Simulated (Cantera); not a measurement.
Standard-state values (1 bar) from the NASA 1993 polynomials, evaluated with Cantera. Values are per mole of reaction as written; species without (g) are pure solids or liquids, kept so even where they would boil at 1 bar.

2 CrN + 7 O(g) → Cr2O3 + 2 NO2(g), with ΔH° = -2576.4 kJ and ΔS° = -642.1 J/K at 300 K.

How far is the shortcut ΔG° ≈ ΔH°(300 K) − T·ΔS°(300 K) from the full temperature-dependent value at 375, 475, 575, 675, 775, 875, 975, 1075, 1175, 1275 K?


```csv
T (K),shortcut (kJ),full (kJ),difference (kJ),difference in log10 K
375,-2335.7,-2335.2,-0.5,0.07
475,-2271.5,-2269.0,-2.5,0.27
575,-2207.2,-2201.9,-5.4,0.49
675,-2143.0,-2134.1,-9.0,0.70
775,-2078.8,-2065.8,-13.1,0.88
875,-2014.6,-1997.2,-17.5,1.04
975,-1950.4,-1928.3,-22.1,1.19
1075,-1886.2,-1859.2,-27.0,1.31
1175,-1822.0,-1789.9,-32.1,1.43
1275,-1757.8,-1720.5,-37.3,1.53
```
The shortcut ignores the heat-capacity change of the reaction.
